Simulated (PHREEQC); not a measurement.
PHREEQC input (ion-association model, wateq4f.dat):

```
SOLUTION 1
  temp 25
  units mol/kgw
  pH 7 charge
  Cl 0.3
  Ni 0.15
END
```

Output (species under 1e-10 mol/kgw left out):

```
Initial solution 1.

-----------------------------Solution composition------------------------------

	Elements           Molality       Moles

	Cl                3.000e-01   3.000e-01
	Ni                1.500e-01   1.500e-01

----------------------------Description of solution----------------------------

                                       pH  =   5.650      Charge balance
                                       pe  =   4.000
                        Activity of water  =   0.993
                 Ionic strength (mol/kgw)  =   3.829e-01
                       Mass of water (kg)  =   1.000e+00
                 Total alkalinity (eq/kg)  =   1.155e-13
                       Temperature (°C)  =  25.00
                  Electrical balance (eq)  =   3.666e-11
 Percent error, 100*(Cat-|An|)/(Cat+|An|)  =   0.00
                               Iterations  =   5
                                  Total H  = 1.110124e+02
                                  Total O  = 5.550622e+01

----------------------------Distribution of species----------------------------

                                               Log       Log       Log    mole V
   Species          Molality    Activity  Molality  Activity     Gamma  cm³/mol

   H+              2.893e-06   2.237e-06    -5.539    -5.650    -0.112      0.00
   OH-             6.793e-09   4.443e-09    -8.168    -8.352    -0.184     (0)
   H2O             5.551e+01   9.930e-01     1.744    -0.003     0.000     18.07
Cl            3.000e-01
   Cl-             2.621e-01   1.737e-01    -0.582    -0.760    -0.179     (0)
   NiCl+           2.055e-02   1.501e-02    -1.687    -1.824    -0.136     (0)
   NiCl2           8.668e-03   9.466e-03    -2.062    -2.024     0.038     (0)
Ni            1.500e-01
   Ni+2            1.208e-01   3.440e-02    -0.918    -1.463    -0.545     (0)
   NiCl+           2.055e-02   1.501e-02    -1.687    -1.824    -0.136     (0)
   NiCl2           8.668e-03   9.466e-03    -2.062    -2.024     0.038     (0)
   NiOH+           2.885e-06   2.107e-06    -5.540    -5.676    -0.136     (0)
   Ni(OH)2         6.203e-10   6.775e-10    -9.207    -9.169     0.038     (0)

------------------------------Saturation indices-------------------------------

  Phase               SI** log IAP   log K(298 K,   1 atm)

  Bunsenite        -2.62      9.83   12.45  NiO
  H2(g)           -19.30    -22.45   -3.15  H2
  H2O(g)           -1.51     -0.00    1.51  H2O
  Ni(OH)2          -0.97      9.83   10.80  Ni(OH)2
  O2(g)           -44.59    -47.49   -2.89  O2

**For a gas, SI = log10(fugacity). Fugacity = pressure * phi / 1 atm.
  For ideal gases, phi = 1.
```

This is a speciation only: nothing precipitates in the calculation. Species that the database lacks are ignored. Rows of some solids may be left out of the saturation table. The pe isn't typed and stays at its default of 4, so the indices of metals, sulfur and redox gases mean little.
